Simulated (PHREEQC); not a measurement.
Part of a PHREEQC output (ion-association model, wateq4f.dat) (species under 1e-09 mol/kgw left out):

```
Initial solution 1.

-----------------------------Solution composition------------------------------

	Elements           Molality       Moles

	C(4)              9.915e-03   9.915e-03
	Na                1.498e-01   1.498e-01

----------------------------Description of solution----------------------------

                                       pH  =  12.979      Charge balance
                                       pe  =   4.000
                        Activity of water  =   0.995
                 Ionic strength (mol/kgw)  =   1.503e-01
                       Mass of water (kg)  =   1.000e+00
                 Total alkalinity (eq/kg)  =   1.498e-01
                       Total CO2 (mol/kg)  =   9.915e-03
                       Temperature (°C)  =  25.00
                  Electrical balance (eq)  =  -2.451e-14
 Percent error, 100*(Cat-|An|)/(Cat+|An|)  =  -0.00
                               Iterations  =  10
                                  Total H  = 1.111424e+02
                                  Total O  = 5.566594e+01

----------------------------Distribution of species----------------------------

                                               Log       Log       Log    mole V
   Species          Molality    Activity  Molality  Activity     Gamma  cm³/mol

   OH-             1.300e-01   9.487e-02    -0.886    -1.023    -0.137     (0)
   H2O             5.551e+01   9.952e-01     1.744    -0.002     0.000     18.07
C(4)          9.915e-03
   CO3-2           5.180e-03   1.761e-03    -2.286    -2.754    -0.469     (0)
   NaCO3-          4.729e-03   3.611e-03    -2.325    -2.442    -0.117     (0)
   HCO3-           5.164e-06   3.943e-06    -5.287    -5.404    -0.117     (0)
   NaHCO3          2.359e-07   2.442e-07    -6.627    -6.612     0.015     (0)
Na            1.498e-01
   Na+             1.451e-01   1.101e-01    -0.838    -0.958    -0.120     (0)
   NaCO3-          4.729e-03   3.611e-03    -2.325    -2.442    -0.117     (0)
   NaHCO3          2.359e-07   2.442e-07    -6.627    -6.612     0.015     (0)

------------------------------Saturation indices-------------------------------

  Phase               SI** log IAP   log K(298 K,   1 atm)

  CO2(g)          -10.56    -12.03   -1.47  CO2
  H2(g)           -33.96    -37.11   -3.15  H2
  H2O(g)           -1.51     -0.00    1.51  H2O
  Nahcolite        -5.81     -6.36   -0.55  NaHCO3
  Natron           -3.38     -4.69   -1.31  Na2CO3:10H2O
  O2(g)           -15.28    -18.17   -2.89  O2
  Thermonatrite    -4.80     -4.67    0.12  Na2CO3:H2O
  Trona           -10.24    -11.04   -0.80  NaHCO3:Na2CO3:2H2O

**For a gas, SI = log10(fugacity). Fugacity = pressure * phi / 1 atm.
  For ideal gases, phi = 1.
```

### Question
What share of the C does its main species hold, and what mean charge does dissolved C carry?

### Answer
CO3-2 holds 52 % of the C; over all its species the charge per C is -1.52.

No solid was allowed to form. Species that the database lacks are ignored. Rows of some solids may be left out of the saturation table. The pe isn't typed and stays at its default of 4, so the indices of metals, sulfur and redox gases mean little.
